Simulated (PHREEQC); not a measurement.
Part of a PHREEQC output (Pitzer model, pitzer.dat) (species under 1e-09 mol/kgw left out):

```
Initial solution 1.

-----------------------------Solution composition------------------------------

	Elements           Molality       Moles

	C(4)              7.500e-05   7.500e-05
	K                 1.500e-04   1.500e-04
	Na                4.300e-02   4.300e-02
	Si                2.200e-04   2.200e-04

----------------------------Description of solution----------------------------

                                       pH  =  12.544      Charge balance
                                       pe  =   4.000
    Specific Conductance (µS/cm,  25°C)  = 9317
                        Density (g/cm³)  =   0.99900
                               Volume (L)  =   1.00275
                        Activity of water  =   0.999
                 Ionic strength (mol/kgw)  =   4.330e-02
                       Mass of water (kg)  =   1.000e+00
                 Total alkalinity (eq/kg)  =   4.315e-02
                       Total CO2 (mol/kg)  =   7.500e-05
                       Temperature (°C)  =  25.00
                  Electrical balance (eq)  =   7.836e-11
 Percent error, 100*(Cat-|An|)/(Cat+|An|)  =   0.00
                               Iterations  =  16
                         Gamma iterations  =   3
                      Osmotic coefficient  =   0.94538
                         Density of water  =   0.99704
                                  Total H  = 1.110557e+02
                                  Total O  = 5.555003e+01

----------------------------Distribution of species----------------------------

                                                    MacInnes  MacInnes
                                MacInnes       Log       Log       Log    mole V
   Species          Molality    Activity  Molality  Activity     Gamma  cm³/mol

   OH-             4.271e-02   3.534e-02    -1.369    -1.452    -0.082     -3.89
   H2O             5.551e+01   9.985e-01     1.744    -0.001     0.000     18.07
C(4)          7.500e-05
   CO3-2           7.478e-05   3.369e-05    -4.126    -4.472    -0.346     -3.06
   HCO3-           2.220e-07   2.104e-07    -6.654    -6.677    -0.023     24.98
K             1.500e-04
   K+              1.500e-04   1.254e-04    -3.824    -3.902    -0.078      9.16
Na            4.300e-02
   Na+             4.300e-02   3.570e-02    -1.367    -1.447    -0.081     -1.23
Si            2.200e-04
   H3SiO4-         1.492e-04   1.205e-04    -3.826    -3.919    -0.093     28.14
   H2SiO4-2        7.055e-05   2.867e-05    -4.151    -4.543    -0.391     (0)
   H4SiO4          2.326e-07   2.338e-07    -6.633    -6.631     0.002     52.08

------------------------------Saturation indices-------------------------------

  Phase               SI** log IAP   log K(298 K,   1 atm)

  Chalcedony       -3.08     -6.63   -3.55  SiO2
  CO2(g)          -11.41    -12.88   -1.47  CO2
  H2O(g)           -1.50     -0.00    1.50  H2O
  Kalicinite      -10.98    -20.92   -9.94  KHCO3
  Nahcolite        -7.72    -18.46  -10.74  NaHCO3
  Natron           -6.55     -7.37   -0.82  Na2CO3:10H2O
  Quartz           -2.65     -6.63   -3.98  SiO2
  SiO2(a)          -3.97     -6.63   -2.66  SiO2
  Trona           -14.45    -25.83  -11.38  Na3H(CO3)2:2H2O

**For a gas, SI = log10(fugacity). Fugacity = pressure * phi / 1 atm.
  For ideal gases, phi = 1.
```

Q: What share of the Si does its main species hold, and what mean charge does dissolved Si carry?

A: H3SiO4- holds 68 % of the Si; over all its species the charge per Si is -1.32.

No solid was allowed to form. Rows of some solids may be left out of the saturation table. The pe isn't typed and stays at its default of 4, so the indices of metals, sulfur and redox gases mean little.
